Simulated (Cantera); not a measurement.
Input: 1 mol c-C₄F₈, 0.27 mol H₂, at 0.133 bar.

Equilibrium computed with Cantera from the NASA thermochemical tables; the gas is ideal and each condensed phase is pure. Candidate condensed phases: C, C₆H₆, C₇H₈, C₈H₁₈; 95 gas species. The feed counts by its element totals alone. The tables' values for C₂F₄ are old estimates; treat these amounts as uncertain. Gases not in the tables: C₂F₆ and larger saturated fluorocarbons. Rates play no part.

x: gas mole fraction; n: condensed amount in mol.

```
T (°C)  x CF₄     x CF₂   x HF       x F     x CF₃        x CF    x C₂F₂  n C(graphite)
------  -----  --------  -----  --------  --------  ----------  --------  -------------
700     0.775  5.07e-10  0.225  9.14e-12   2.17e-9      <1e-12    <1e-12           2.13
900     0.775   1.95e-7  0.225   7.12e-9   2.66e-7      <1e-12    <1e-12           2.13
1100    0.775   1.29e-5  0.225   8.02e-7   7.97e-6  (withheld)    <1e-12           2.13
1300    0.775  0.000291  0.224   2.72e-5   9.97e-5  (withheld)  7.68e-11           2.13
1500    0.772   0.00319  0.224  0.000418  0.000698  (withheld)   5.13e-9           2.13
1700    0.751    0.0211  0.221   0.00367   0.00322  (withheld)   1.44e-7           2.11
1900    0.666    0.0928  0.210    0.0211    0.0104  (withheld)   2.06e-6           2.02
2100    0.443     0.271  0.178    0.0838    0.0217  (withheld)   1.61e-5           1.77
2300    0.151     0.461  0.132     0.223    0.0233  (withheld)   6.30e-5           1.37
```

Task: Fill in the missing entries.

Result: 
- 1100, x CF: 3.78e-11
- 1300, x CF: 8.39e-9
- 1500, x CF: 5.44e-7
- 1700, x CF: 1.49e-5
- 1900, x CF: 0.000214
- 2100, x CF: 0.00181
- 2300, x CF: 0.00907
